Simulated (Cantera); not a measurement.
A perfectly stirred reactor is fed with C₂H₆ : O₂ : N₂ = 1 : 3.4 : 8.77 (molar parts), at 4.93 atm; it is adiabatic with a 450 K inlet, and is followed from long to short residence time, starting on the burning branch (τ in s: 0.052, 0.024, 0.011, 0.0051, 0.0023, 0.0011, 0.0005, 0.00023, 0.00011, 4.9e-05).

Model: GRI-Mech 3.0 (53 species, 325 reactions), integrated in Cantera.

x: mole fraction; the columns are a selection and need not sum to one.

```json
[
 {"τ (s)": "0.052", "T (K)": "2644", "x C₂H₆": "3.05e-8", "x O₂": "0.0104", "x HCO": "…", "x CH₃": "2.89e-7", "x OH": "0.00986", "x H₂O₂": "4.26e-7", "x HCN": "1.19e-7"},
 {"τ (s)": "0.024", "T (K)": "2643", "x C₂H₆": "6.61e-8", "x O₂": "0.0105", "x HCO": "…", "x CH₃": "6.21e-7", "x OH": "0.00991", "x H₂O₂": "4.28e-7", "x HCN": "2.45e-7"},
 {"τ (s)": "0.011", "T (K)": "2642", "x C₂H₆": "1.44e-7", "x O₂": "0.0108", "x HCO": "…", "x CH₃": "1.33e-6", "x OH": "0.0100", "x H₂O₂": "4.33e-7", "x HCN": "4.86e-7"},
 {"τ (s)": "0.0051", "T (K)": "2639", "x C₂H₆": "3.09e-7", "x O₂": "0.0112", "x HCO": "…", "x CH₃": "2.76e-6", "x OH": "0.0102", "x H₂O₂": "4.41e-7", "x HCN": "8.88e-7"},
 {"τ (s)": "0.0023", "T (K)": "2631", "x C₂H₆": "6.81e-7", "x O₂": "0.0121", "x HCO": "…", "x CH₃": "5.73e-6", "x OH": "0.0105", "x H₂O₂": "4.55e-7", "x HCN": "1.47e-6"},
 {"τ (s)": "0.0011", "T (K)": "2617", "x C₂H₆": "1.42e-6", "x O₂": "0.0133", "x HCO": "…", "x CH₃": "1.08e-5", "x OH": "0.0110", "x H₂O₂": "4.71e-7", "x HCN": "2.07e-6"},
 {"τ (s)": "0.00050", "T (K)": "2588", "x C₂H₆": "3.14e-6", "x O₂": "0.0151", "x HCO": "…", "x CH₃": "2.04e-5", "x OH": "0.0118", "x H₂O₂": "4.95e-7", "x HCN": "2.61e-6"},
 {"τ (s)": "0.00023", "T (K)": "2543", "x C₂H₆": "6.86e-6", "x O₂": "0.0176", "x HCO": "…", "x CH₃": "3.62e-5", "x OH": "0.0127", "x H₂O₂": "5.32e-7", "x HCN": "3.00e-6"},
 {"τ (s)": "0.00011", "T (K)": "2486", "x C₂H₆": "1.44e-5", "x O₂": "0.0206", "x HCO": "…", "x CH₃": "6.21e-5", "x OH": "0.0136", "x H₂O₂": "5.90e-7", "x HCN": "3.35e-6"},
 {"τ (s)": "4.9e-5", "T (K)": "2411", "x C₂H₆": "3.25e-5", "x O₂": "0.0246", "x HCO": "…", "x CH₃": "0.000116", "x OH": "0.0142", "x H₂O₂": "6.93e-7", "x HCN": "3.98e-6"}
]
```

Some entries are withheld; supply them.


- 0.052, x HCO: 5.25e-8
- 0.024, x HCO: 6.36e-8
- 0.011, x HCO: 8.81e-8
- 0.0051, x HCO: 1.40e-7
- 0.0023, x HCO: 2.58e-7
- 0.0011, x HCO: 4.87e-7
- 0.00050, x HCO: 9.99e-7
- 0.00023, x HCO: 2.06e-6
- 0.00011, x HCO: 4.14e-6
- 4.9e-5, x HCO: 8.98e-6
